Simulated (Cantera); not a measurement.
A closed system holds: 1 mol Si, 0.054 mol H2O, a varied amount of H2, 0.16 mol O2, at 13.3 mbar.

Cantera equilibrium calculation (NASA polynomials, part measured and part estimated; ideal gas, pure solids and liquids). Candidate condensed phases: H2O, Si, SiO2; 18 gas species. Mutual solubility and eutectic melting of coexisting phases are not modelled. The tables hold silica as quartz up to 1696 K and as liquid above; real silica turns to tridymite and cristobalite and melts near 1996 K. Rates play no part.

Stable condensed phases, one row left out:

```
T in K \ n(H2) in mol
         1.5 2.8 5.2 9.7  18  34  63 120 220 410 770
   2273    A   A   A   B   B   B   B   B   B   B   B
   2198    A   A   A   A   A   B   B   B   B   B   B
   2123    A   A   A   A   A   A   B   B   B   B   B
   2048    A   A   A   A   A   A   A   B   B   B   B
   1973    A   A   A   A   A   A   A   A   A   B   B
   1823    A   A   A   A   A   A   A   A   A   A   A
   1748    A   A   A   A   A   A   A   A   A   A   A
   1673    A   A   A   A   A   A   A   A   A   A   A
   1598    A   A   A   A   A   A   A   A   A   A   A
   1523    C   C   C   A   A   A   A   A   A   A   A
```

A: Si; B: gas only; C: Si + SiO2.

Task: Give the row for 1898 K.

Result: 1.5: Si; 2.8: Si; 5.2: Si; 9.7: Si; 18: Si; 34: Si; 63: Si; 120: Si; 220: Si; 410: Si; 770: gas only.
